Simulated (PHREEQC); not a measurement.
Part of a PHREEQC output (ion-association model, phreeqc.dat) (species under 1e-09 mol/kgw left out):

```
Initial solution 1.

-----------------------------Solution composition------------------------------

	Elements           Molality       Moles

	C(4)              2.000e-01   2.000e-01
	Cl                1.300e-02   1.300e-02
	Fe(2)             6.500e-03   6.500e-03
	Na                2.840e-01   2.840e-01
	S(-2)             4.200e-02   4.200e-02

----------------------------Description of solution----------------------------

                                       pH  =   8.348      Charge balance
                                       pe  =   4.000
    Specific Conductance (µS/cm,  60°C)  = 32757
                        Density (g/cm³)  =   0.99893
                               Volume (L)  =   1.02199
                        Activity of water  =   0.992
                 Ionic strength (mol/kgw)  =   2.454e-01
                       Mass of water (kg)  =   1.000e+00
                 Total alkalinity (eq/kg)  =   2.840e-01
                       Total CO2 (mol/kg)  =   2.000e-01
                       Temperature (°C)  =  60.00
                  Electrical balance (eq)  =  -7.093e-16
 Percent error, 100*(Cat-|An|)/(Cat+|An|)  =  -0.00
                               Iterations  =  11
                                  Total H  = 1.112107e+02
                                  Total O  = 5.610536e+01

----------------------------Distribution of species----------------------------

                                               Log       Log       Log    mole V
   Species          Molality    Activity  Molality  Activity     Gamma  cm³/mol

   OH-             3.168e-05   2.136e-05    -4.499    -4.670    -0.171     -3.08
   H+              5.756e-09   4.483e-09    -8.240    -8.348    -0.109      0.00
   H2O             5.551e+01   9.918e-01     1.744    -0.004     0.000     18.32
C(4)          2.000e-01
   HCO3-           1.478e-01   1.064e-01    -0.830    -0.973    -0.143     26.81
   NaCO3-          3.678e-02   2.661e-02    -1.434    -1.575    -0.141      1.85
   NaHCO3          8.178e-03   8.654e-03    -2.087    -2.063     0.025      1.80
   CO3-2           6.346e-03   1.705e-03    -2.197    -2.768    -0.571     -4.03
   CO2             8.869e-04   9.384e-04    -3.052    -3.028     0.025     36.19
   FeCO3           3.177e-07   3.362e-07    -6.498    -6.473     0.025     (0)
   FeHCO3+         1.209e-07   8.748e-08    -6.917    -7.058    -0.141     (0)
   (CO2)2          3.937e-08   4.166e-08    -7.405    -7.380     0.025     72.38
Cl            1.300e-02
   Cl-             1.300e-02   8.897e-03    -1.886    -2.051    -0.165     18.63
Fe(2)         6.500e-03
   Fe(HS)3-        4.684e-03   3.388e-03    -2.329    -2.470    -0.141     (0)
   Fe(HS)2         1.816e-03   1.921e-03    -2.741    -2.716     0.025     (0)
   FeCO3           3.177e-07   3.362e-07    -6.498    -6.473     0.025     (0)
   FeHCO3+         1.209e-07   8.748e-08    -6.917    -7.058    -0.141     (0)
   Fe+2            2.867e-08   8.222e-09    -7.543    -8.085    -0.542    -19.58
   FeOH+           8.399e-09   5.974e-09    -8.076    -8.224    -0.148     (0)
Na            2.840e-01
   Na+             2.390e-01   1.727e-01    -0.622    -0.763    -0.141      0.26
   NaCO3-          3.678e-02   2.661e-02    -1.434    -1.575    -0.141      1.85
   NaHCO3          8.178e-03   8.654e-03    -2.087    -2.063     0.025      1.80
S(-2)         4.200e-02
   HS-             2.402e-02   1.619e-02    -1.620    -1.791    -0.171     21.70
   Fe(HS)3-        4.684e-03   3.388e-03    -2.329    -2.470    -0.141     (0)
   Fe(HS)2         1.816e-03   1.921e-03    -2.741    -2.716     0.025     (0)
   H2S             2.869e-04   3.036e-04    -3.542    -3.518     0.025     37.26
   S-2             1.456e-05   3.729e-06    -4.837    -5.428    -0.592     (0)

------------------------------Saturation indices-------------------------------

  Phase               SI** log IAP   log K(333 K,   1 atm)

  CO2(g)           -1.24     -3.03   -1.78  CO2
  FeS(ppt)          2.39     -1.53   -3.92  FeS
  H2(g)           -24.84    -27.98   -3.14  H2
  H2O(g)           -0.71     -0.00    0.71  H2O
  H2S(g)           -2.20    -10.14   -7.94  H2S
  Halite           -4.41     -2.81    1.60  NaCl
  Mackinawite       3.12     -1.53   -4.65  FeS
  O2(g)           -23.25    -26.31   -3.06  O2
  Pyrite           30.64     13.03  -17.61  FeS2
  Siderite          0.23    -10.85  -11.08  FeCO3
  Sulfur           17.03     21.18    4.15  S

**For a gas, SI = log10(fugacity). Fugacity = pressure * phi / 1 atm.
  For ideal gases, phi = 1.
```

What share of the S does its main species hold, and what mean charge does dissolved S carry?

HS- holds 57 % of the S; over all its species the charge per S is -0.68.

This is a speciation only: nothing precipitates in the calculation. Saturation is exceeded, for instance for Siderite; the values hold only as long as no solid forms. Species that the database lacks are ignored. Constants without temperature data keep their 25 °C values here. Rows of some solids may be left out of the saturation table. The pe isn't typed and stays at its default of 4, so the indices of metals, sulfur and redox gases mean little. Solids whose constants lack an enthalpy keep their 25 °C log K in the table.
